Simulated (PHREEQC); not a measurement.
Part of a PHREEQC output (ion-association model, phreeqc.dat) (species under 1e-09 mol/kgw left out):

```
Initial solution 1.

-----------------------------Solution composition------------------------------

	Elements           Molality       Moles

	B                 2.000e-02   2.000e-02
	Cl                3.000e-02   3.000e-02
	Fe(2)             4.200e-03   4.200e-03
	S(6)              4.200e-03   4.200e-03
	Zn                1.500e-02   1.500e-02

----------------------------Description of solution----------------------------

                                       pH  =   5.338      Charge balance
                                       pe  =   4.000
    Specific Conductance (µS/cm,  25°C)  = 3592
                        Density (g/cm³)  =   0.99997
                               Volume (L)  =   1.00395
                        Activity of water  =   0.999
                 Ionic strength (mol/kgw)  =   5.339e-02
                       Mass of water (kg)  =   1.000e+00
                 Total alkalinity (eq/kg)  =   4.456e-14
                       Temperature (°C)  =  25.00
                  Electrical balance (eq)  =   3.141e-12
 Percent error, 100*(Cat-|An|)/(Cat+|An|)  =   0.00
                               Iterations  =   6
                                  Total H  = 1.110724e+02
                                  Total O  = 5.558302e+01

----------------------------Distribution of species----------------------------

                                               Log       Log       Log    mole V
   Species          Molality    Activity  Molality  Activity     Gamma  cm³/mol

   H+              5.401e-06   4.597e-06    -5.268    -5.338    -0.070      0.00
   OH-             2.725e-09   2.199e-09    -8.565    -8.658    -0.093     -3.86
   H2O             5.551e+01   9.988e-01     1.744    -0.001     0.000     18.07
B             2.000e-02
   H3BO3           2.000e-02   2.024e-02    -1.699    -1.694     0.005     39.23
   H2BO3-          3.100e-06   2.534e-06    -5.509    -5.596    -0.088     (0)
Cl            3.000e-02
   Cl-             2.944e-02   2.385e-02    -1.531    -1.623    -0.091     18.26
   ZnCl+           4.689e-04   3.808e-04    -3.329    -3.419    -0.090    -13.95
   FeCl+           7.243e-05   5.921e-05    -4.140    -4.228    -0.088     (0)
   ZnCl2           9.392e-06   9.508e-06    -5.027    -5.022     0.005    102.03
   ZnOHCl          1.005e-06   1.018e-06    -5.998    -5.992     0.005     (0)
   ZnCl3-          3.133e-07   2.544e-07    -6.504    -6.594    -0.090     16.76
   ZnCl4-2         6.678e-09   3.040e-09    -8.175    -8.517    -0.342    146.09
Fe(2)         4.200e-03
   Fe+2            3.792e-03   1.799e-03    -2.421    -2.745    -0.324    -21.62
   FeSO4           3.358e-04   3.400e-04    -3.474    -3.469     0.005     18.97
   FeCl+           7.243e-05   5.921e-05    -4.140    -4.228    -0.088     (0)
   FeOH+           1.504e-07   1.236e-07    -6.823    -6.908    -0.085     (0)
   FeHSO4+         1.257e-08   1.027e-08    -7.901    -7.988    -0.088     (0)
S(6)          4.200e-03
   SO4-2           2.346e-03   1.063e-03    -2.630    -2.973    -0.344     15.26
   ZnSO4           1.460e-03   1.478e-03    -2.836    -2.830     0.005     21.71
   FeSO4           3.358e-04   3.400e-04    -3.474    -3.469     0.005     18.97
   Zn(SO4)2-2      2.861e-05   1.277e-05    -4.543    -4.894    -0.350    -11.99
   HSO4-           5.812e-07   4.751e-07    -6.236    -6.323    -0.088     40.46
   FeHSO4+         1.257e-08   1.027e-08    -7.901    -7.988    -0.088     (0)
Zn            1.500e-02
   Zn+2            1.303e-02   5.932e-03    -1.885    -2.227    -0.342    -24.84
   ZnSO4           1.460e-03   1.478e-03    -2.836    -2.830     0.005     21.71
   ZnCl+           4.689e-04   3.808e-04    -3.329    -3.419    -0.090    -13.95
   Zn(SO4)2-2      2.861e-05   1.277e-05    -4.543    -4.894    -0.350    -11.99
   ZnCl2           9.392e-06   9.508e-06    -5.027    -5.022     0.005    102.03
   ZnOH+           1.729e-06   1.413e-06    -5.762    -5.850    -0.088     (0)
   ZnOHCl          1.005e-06   1.018e-06    -5.998    -5.992     0.005     (0)
   ZnCl3-          3.133e-07   2.544e-07    -6.504    -6.594    -0.090     16.76
   ZnCl4-2         6.678e-09   3.040e-09    -8.175    -8.517    -0.342    146.09
   Zn(OH)2         3.483e-09   3.526e-09    -8.458    -8.453     0.005     (0)

------------------------------Saturation indices-------------------------------

  Phase               SI** log IAP   log K(298 K,   1 atm)

  H2(g)           -18.72    -21.83   -3.10  H2
  H2O(g)           -1.50     -0.00    1.50  H2O
  Melanterite      -3.51     -5.72   -2.21  FeSO4:7H2O
  O2(g)           -45.84    -48.73   -2.89  O2
  Zn(OH)2(e)       -3.05      8.45   11.50  Zn(OH)2

**For a gas, SI = log10(fugacity). Fugacity = pressure * phi / 1 atm.
  For ideal gases, phi = 1.
```

Problem. What share of the Cl does its main species hold, and what mean charge does dissolved Cl carry?

Solution. Cl- holds 98 % of the Cl; over all its species the charge per Cl is -0.96.

No solid was allowed to form. Rows of some solids may be left out of the saturation table. The pe isn't typed and stays at its default of 4, so the indices of metals, sulfur and redox gases mean little.
